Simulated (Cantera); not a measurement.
## Adiabatic ignition

An adiabatic, constant-volume homogeneous reactor starts with CH₃OH : O₂ : N₂ = 1 : 3.33 : 12.5 (molar parts), equivalence ratio 0.45, at 1750 K and 0.230 bar.

Cantera simulation using GRI-Mech 3.0 (53 species, 325 reactions); the numbers are that mechanism's predictions, not measurements. GRI-Mech 3.0 was tuned for natural gas; its chemistry of methanol as a main component is partial and can be far from experiment.

| t (s) | T (K) | P (bar) | x CH₃OH | x O₂ | x HCN | x H₂O₂ | x CH₂CO |
|---|---|---|---|---|---|---|---|
| 2.00e-6 | 1750 | 0.230 | 0.0594 | 0.198 | <1e-12 | 2.73e-9 | <1e-12 |
| 5.16e-6 | 1750 | 0.230 | 0.0592 | 0.198 | 2.28e-12 | 1.52e-7 | 4.37e-12 |
| 1.33e-5 | 1750 | 0.230 | 0.0588 | 0.197 | 7.67e-12 | 3.11e-6 | 6.00e-11 |
| 3.44e-5 | 1752 | 0.231 | 0.0572 | 0.196 | 3.03e-11 | 3.73e-5 | 1.41e-9 |
| 8.87e-5 | 1784 | 0.237 | 0.0468 | 0.190 | 2.27e-10 | 0.000232 | 5.48e-8 |
| 0.000229 | 2280 | 0.322 | <1e-12 | 0.104 | 1.16e-12 | 6.60e-8 | <1e-12 |
| 0.000591 | 2414 | 0.339 | <1e-12 | 0.101 | 1.74e-12 | 6.81e-8 | <1e-12 |
| 0.00152 | 2561 | 0.356 | <1e-12 | 0.101 | 5.98e-12 | 1.24e-7 | <1e-12 |
| 0.00394 | 2593 | 0.359 | <1e-12 | 0.1000 | 1.22e-11 | 1.54e-7 | <1e-12 |
| 0.0102 | 2587 | 0.358 | <1e-12 | 0.0973 | 1.96e-11 | 1.51e-7 | <1e-12 |
| 0.0262 | 2581 | 0.357 | <1e-12 | 0.0949 | 2.53e-11 | 1.48e-7 | <1e-12 |
| 0.0676 | 2580 | 0.357 | <1e-12 | 0.0945 | 2.62e-11 | 1.48e-7 | <1e-12 |
| 0.175 | 2580 | 0.357 | <1e-12 | 0.0945 | 2.62e-11 | 1.48e-7 | <1e-12 |
| 0.450 | 2580 | 0.357 | <1e-12 | 0.0945 | 2.62e-11 | 1.48e-7 | <1e-12 |
| 1.16 | 2580 | 0.357 | <1e-12 | 0.0945 | 2.62e-11 | 1.48e-7 | <1e-12 |
| 3.00 | 2580 | 0.357 | <1e-12 | 0.0945 | 2.62e-11 | 1.48e-7 | <1e-12 |
x: mole fraction; the columns are a selection and need not sum to one.

```yaml
time_of_steepest_temperature_rise: 0.170 ms
temperature at 3.00 s: 2580 K
equilibrium_temperature: 2580 K
x(CH₃OH) at 3.00 s: <1e-12 (gas-phase equilibrium <1e-12)
x(O₂) at 3.00 s: 0.0945 (gas-phase equilibrium 0.0945)
x(HCN) at 3.00 s: 2.62e-11 (gas-phase equilibrium 2.62e-11)
```
